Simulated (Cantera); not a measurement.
A Cantera script and what it prints.

```python
import numpy as np
import cantera as ct

gas_names = """
    H HO2 H2 H2O H2O2 O OH O2 O3 Si SiH SiH2 SiH3 SiH4 SiO SiO2 Si2 Si3
""".split()
cond_names = """
    H2O(s) H2O(L) Si(cr) Si(L) SiO2(Lqz) SiO2(hqz) SiO2(L)
""".split()


# ... load() reads the species with a 1 bar reference pressure and builds the phases ...
atoms = {
    'Si': {'Si': 1},
    'O2': {'O': 2},
    'H2': {'H': 2},
}
top_T = {}  # K; cautious upper limits of use, not melting points


# ... equilibrate(T, P, feed) seeds the gas with the atoms and calls Mixture.equilibrate('TP', solver="vcs", rtol=1e-11, max_steps=5000) ...
results = []
P = 13332.2  # Pa
for T in [975, 1075, 1175, 1275, 1375, 1475, 1575, 1675, 1775, 1875, 1975]:
    for m in [0.0039, 0.0085, 0.019, 0.041, 0.088, 0.19, 0.42]:
        feed = {'Si': 1, 'O2': m, 'H2': 130}  # mol
        mix = equilibrate(T, P, feed)
        results.append((T, P, feed, dict(zip(mix.species_names, mix.species_moles))))

for T, P, feed, n in results:
    print(f"{T:7g} {feed['O2']:10.4g}  " + (" + ".join(c for c in cond_names if n.get(c, 0) > 1e-12) or "gas only"))
```

It prints:

```
    975     0.0039  Si(cr) + SiO2(hqz)
    975     0.0085  Si(cr) + SiO2(hqz)
    975      0.019  Si(cr) + SiO2(hqz)
    975      0.041  Si(cr) + SiO2(hqz)
    975      0.088  Si(cr) + SiO2(hqz)
    975       0.19  Si(cr) + SiO2(hqz)
    975       0.42  Si(cr) + SiO2(hqz)
   1075     0.0039  Si(cr) + SiO2(hqz)
   1075     0.0085  Si(cr) + SiO2(hqz)
   1075      0.019  Si(cr) + SiO2(hqz)
   1075      0.041  Si(cr) + SiO2(hqz)
   1075      0.088  Si(cr) + SiO2(hqz)
   1075       0.19  Si(cr) + SiO2(hqz)
   1075       0.42  Si(cr) + SiO2(hqz)
   1175     0.0039  Si(cr) + SiO2(hqz)
   1175     0.0085  Si(cr) + SiO2(hqz)
   1175      0.019  Si(cr) + SiO2(hqz)
   1175      0.041  Si(cr) + SiO2(hqz)
   1175      0.088  Si(cr) + SiO2(hqz)
   1175       0.19  Si(cr) + SiO2(hqz)
   1175       0.42  Si(cr) + SiO2(hqz)
   1275     0.0039  Si(cr) + SiO2(hqz)
   1275     0.0085  Si(cr) + SiO2(hqz)
   1275      0.019  Si(cr) + SiO2(hqz)
   1275      0.041  Si(cr) + SiO2(hqz)
   1275      0.088  Si(cr) + SiO2(hqz)
   1275       0.19  Si(cr) + SiO2(hqz)
   1275       0.42  Si(cr) + SiO2(hqz)
   1375     0.0039  Si(cr)
   1375     0.0085  Si(cr)
   1375      0.019  Si(cr)
   1375      0.041  Si(cr) + SiO2(hqz)
   1375      0.088  Si(cr) + SiO2(hqz)
   1375       0.19  Si(cr) + SiO2(hqz)
   1375       0.42  Si(cr) + SiO2(hqz)
   1475     0.0039  Si(cr)
   1475     0.0085  Si(cr)
   1475      0.019  Si(cr)
   1475      0.041  Si(cr)
   1475      0.088  Si(cr)
   1475       0.19  Si(cr) + SiO2(hqz)
   1475       0.42  Si(cr) + SiO2(hqz)
   1575     0.0039  Si(cr)
   1575     0.0085  Si(cr)
   1575      0.019  Si(cr)
   1575      0.041  Si(cr)
   1575      0.088  Si(cr)
   1575       0.19  Si(cr)
   1575       0.42  Si(cr)
   1675     0.0039  Si(cr)
   1675     0.0085  Si(cr)
   1675      0.019  Si(cr)
   1675      0.041  Si(cr)
   1675      0.088  Si(cr)
   1675       0.19  Si(cr)
   1675       0.42  Si(cr)
   1775     0.0039  Si(L)
   1775     0.0085  Si(L)
   1775      0.019  Si(L)
   1775      0.041  Si(L)
   1775      0.088  Si(L)
   1775       0.19  Si(L)
   1775       0.42  Si(L)
   1875     0.0039  Si(L)
   1875     0.0085  Si(L)
   1875      0.019  Si(L)
   1875      0.041  Si(L)
   1875      0.088  Si(L)
   1875       0.19  Si(L)
   1875       0.42  Si(L)
   1975     0.0039  Si(L)
   1975     0.0085  Si(L)
   1975      0.019  Si(L)
   1975      0.041  Si(L)
   1975      0.088  Si(L)
   1975       0.19  Si(L)
   1975       0.42  Si(L)
```

Method: chemical equilibrium by Gibbs-energy minimisation in Cantera with the NASA 1993 tables (ideal gas, pure condensed phases). Mutual solubility and eutectic melting of coexisting phases are not modelled. The tables hold silica as quartz up to 1696 K and as liquid above; real silica turns to tridymite and cristobalite and melts near 1996 K.
